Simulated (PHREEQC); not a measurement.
Make-up at 20 °C: 0.064 mol/kgw HF, 0.005 mol/kgw (NH4)2SiF6 and 0.16 mol/kgw H3PO4. Closed to the air; pH follows from the charge balance.

Computed with PHREEQC (ion-association model, phreeqc.dat).

Each row changes one thing in this solution. Precipitation was switched off in this run.

| case | pH | ionic strength (mol/kgw) | H3PO4 (mol/kgw) | HF (mol/kgw) | H2PO4- (mol/kgw) | F- (mol/kgw) | SI of Quartz (SiO2) |
|---|---|---|---|---|---|---|---|
| as made | 1.50 | 0.0521 | 0.125 | 0.0614 | 0.0349 | 0.00177 | -5.91 |
| diluted 5-fold with water | 1.91 | 0.0167 | 0.0192 | 0.0119 | 0.0128 | 0.000811 | -3.01 |
| 0.03 mol/kgw CO2 added | 1.50 | 0.0521 | 0.125 | 0.0614 | 0.0349 | 0.00177 | -5.91 |
| HF from 0.064 to 0.0704 mol/kgw | 1.50 | 0.0522 | 0.125 | 0.0675 | 0.0348 | 0.00194 | -6.15 |
| (NH4)2SiF6 from 0.005 to 0.05 mol/kgw | 1.49 | 0.190 | 0.122 | 0.0611 | 0.0379 | 0.00202 | -5.14 |
| HF from 0.064 to 0.0064 mol/kgw | 1.51 | 0.0508 | 0.124 | 0.00659 | 0.0358 | 0.000196 | -0.12 |
| temperature from 20 to 15 °C | 1.49 | 0.0531 | 0.124 | 0.0613 | 0.0359 | 0.00187 | -6.24 |
| 0.016 mol/kgw NaOH added | 1.61 | 0.0602 | 0.118 | 0.0607 | 0.0424 | 0.00227 | -6.11 |
| 0.0018 mol/kgw NaCl added | 1.50 | 0.0539 | 0.125 | 0.0614 | 0.0350 | 0.00177 | -5.91 |

SiF6-2 is the database's only silicon fluoride.
